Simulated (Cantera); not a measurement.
**Adiabatic ignition**

An adiabatic, constant-pressure homogeneous reactor starts with C2H4 : O2 : N2 = 1 : 3 : 11.3 (molar parts), at 1625 K and 1.00 bar.

Computed with Cantera and GRI-Mech 3.0 (53 species, 325 reactions). GRI-Mech 3.0 was tuned for natural gas; its chemistry of ethylene as a main component is partial and can be far from experiment.

```tsv
t (s)	T (K)	x C2H4	x O2	x NO2	x HCN	x C2H6	x C2H
3.00e-6	1625	0.0653	0.196	<1e-12	<1e-12	<1e-12	<1e-12
1.33e-5	1627	0.0637	0.194	<1e-12	2.46e-11	1.09e-6	1.42e-8
5.91e-5	2622	<1e-12	0.0352	4.22e-8	9.32e-11	<1e-12	<1e-12
0.000262	2822	<1e-12	0.0309	5.65e-7	6.30e-10	<1e-12	<1e-12
0.00116	2855	<1e-12	0.0273	2.35e-6	1.87e-9	<1e-12	<1e-12
0.00516	2851	<1e-12	0.0262	2.98e-6	2.28e-9	<1e-12	<1e-12
0.0229	2851	<1e-12	0.0262	2.98e-6	2.28e-9	<1e-12	<1e-12
0.102	2851	<1e-12	0.0262	2.98e-6	2.28e-9	<1e-12	<1e-12
0.451	2851	<1e-12	0.0262	2.98e-6	2.28e-9	<1e-12	<1e-12
2.00	2851	<1e-12	0.0262	2.98e-6	2.28e-9	<1e-12	<1e-12
```
x: mole fraction; the columns are a selection and need not sum to one.

| Property | Value |
|---|---|
| time of steepest temperature rise | 22.0 µs |
| temperature at 2.00 s | 2851 K |
| equilibrium temperature | 2851 K |
| x(C2H4) at 2.00 s | <1e-12 (gas-phase equilibrium <1e-12) |
| x(O2) at 2.00 s | 0.0262 (gas-phase equilibrium 0.0262) |
| x(NO2) at 2.00 s | 2.98e-6 (gas-phase equilibrium 2.98e-6) |
